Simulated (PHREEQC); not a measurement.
Part of a PHREEQC output (Pitzer model, pitzer.dat) (species under 1e-09 mol/kgw left out):

```
Initial solution 1.

-----------------------------Solution composition------------------------------

	Elements           Molality       Moles

	Ba                2.000e-05   2.000e-05
	Br                1.270e-03   1.270e-03
	Ca                3.170e-03   3.170e-03
	Cl                2.380e-02   2.380e-02
	K                 3.380e-04   3.380e-04
	Mg                5.020e-03   5.020e-03
	Mn                3.620e-05   3.620e-05
	Na                1.080e-01   1.080e-01
	S(6)              8.190e-02   8.190e-02

----------------------------Description of solution----------------------------

                                       pH  =   2.430
                                       pe  =   4.000
    Specific Conductance (µS/cm,  20°C)  = 13596
                        Density (g/cm³)  =   1.00807
                               Volume (L)  =   1.00348
                        Activity of water  =   0.997
                 Ionic strength (mol/kgw)  =   2.391e-01
                       Mass of water (kg)  =   1.000e+00
                 Total alkalinity (eq/kg)  =  -1.280e-02
                       Temperature (°C)  =  20.00
                  Electrical balance (eq)  =  -5.124e-02
 Percent error, 100*(Cat-|An|)/(Cat+|An|)  = -16.41
                               Iterations  =  11
                         Gamma iterations  =   4
                      Osmotic coefficient  =   0.79065
                         Density of water  =   0.99820
                                  Total H  = 1.110252e+02
                                  Total O  = 5.583382e+01

----------------------------Distribution of species----------------------------

                                                    MacInnes  MacInnes
                                MacInnes       Log       Log       Log    mole V
   Species          Molality    Activity  Molality  Activity     Gamma  cm³/mol

   H+              5.643e-03   3.715e-03    -2.248    -2.430    -0.182      0.00
   H2O             5.551e+01   9.967e-01     1.744    -0.001     0.000     18.05
Ba            2.000e-05
   Ba+2            2.000e-05   3.496e-06    -4.699    -5.456    -0.757    -11.97
Br            1.270e-03
   Br-             1.270e-03   8.967e-04    -2.896    -3.047    -0.151     24.76
Ca            3.170e-03
   Ca+2            3.170e-03   4.972e-04    -2.499    -3.303    -0.804    -17.26
Cl            2.380e-02
   Cl-             2.380e-02   1.675e-02    -1.623    -1.776    -0.153     18.31
K             3.380e-04
   K+              3.380e-04   2.290e-04    -3.471    -3.640    -0.169      9.20
Mg            5.020e-03
   Mg+2            5.020e-03   9.931e-04    -2.299    -3.003    -0.704    -20.71
Mn            3.620e-05
   Mn+2            3.620e-05   6.138e-06    -4.441    -5.212    -0.771    -17.49
Na            1.080e-01
   Na+             1.080e-01   7.508e-02    -0.967    -1.124    -0.158     -1.15
S(6)          8.190e-02
   SO4-2           7.474e-02   1.650e-02    -1.126    -1.782    -0.656     16.07
   HSO4-           7.156e-03   5.090e-03    -2.145    -2.293    -0.148     40.30

------------------------------Saturation indices-------------------------------

  Phase               SI** log IAP   log K(293 K,   1 atm)

  Arcanite         -7.11     -9.06   -1.95  K2SO4
  Barite            2.65     -7.24   -9.89  BaSO4
  Bischofite      -11.22     -6.56    4.65  MgCl2:6H2O
  Brucite         -15.53    -26.48  -10.94  Mg(OH)2
  Carnallite      -16.38    -11.98    4.40  KMgCl3:6H2O
  Epsomite         -2.91     -4.80   -1.89  MgSO4:7H2O
  Glaserite       -11.73    -15.61   -3.88  NaK3(SO4)2
  Glauberite       -3.81     -9.12   -5.31  Na2Ca(SO4)2
  Goergeyite       -4.84    -34.49  -29.66  K2Ca5(SO4)6H2O
  Gypsum           -0.49     -5.09   -4.60  CaSO4:2H2O
  H2O(g)           -1.64     -0.00    1.63  H2O
  Halite           -4.47     -2.90    1.57  NaCl
  Hexahydrite      -3.24     -4.79   -1.55  MgSO4:6H2O
  Kainite         -10.01    -10.21   -0.19  KMgClSO4:3H2O
  Kieserite        -4.60     -4.79   -0.18  MgSO4:H2O
  Leonhardite      -3.90     -4.79   -0.89  MgSO4:4H2O
  Leonite          -9.87    -13.85   -3.98  K2Mg(SO4)2:4H2O
  MgCl2_2H2O      -21.54     -6.56   14.98  MgCl2:2H2O
  MgCl2_4H2O      -13.64     -6.56    7.08  MgCl2:4H2O
  Mirabilite       -2.58     -4.05   -1.46  Na2SO4:10H2O
  Misenite        -45.37    -56.18  -10.81  K8H6(SO4)7
  Pentahydrite     -3.51     -4.79   -1.28  MgSO4:5H2O
  Polyhalite      -10.28    -24.02  -13.74  K2MgCa2(SO4)4:2H2O
  Portlandite     -21.59    -26.78   -5.19  Ca(OH)2
  Schoenite        -9.53    -13.86   -4.33  K2Mg(SO4)2:6H2O
  Sylvite          -6.26     -5.42    0.84  KCl
  Syngenite        -7.82    -14.15   -6.33  K2Ca(SO4)2:H2O
  Thenardite       -3.75     -4.03   -0.28  Na2SO4

**For a gas, SI = log10(fugacity). Fugacity = pressure * phi / 1 atm.
  For ideal gases, phi = 1.
```

Q: What share of the S does its main species hold, and what mean charge does dissolved S carry?

A: SO4-2 holds 91 % of the S; over all its species the charge per S is -1.91.

No solid was allowed to form. Examples of supersaturated solids here: Barite. Others may be too. Rows of some solids may be left out of the saturation table. The pe isn't typed and stays at its default of 4, so the indices of metals, sulfur and redox gases mean little.
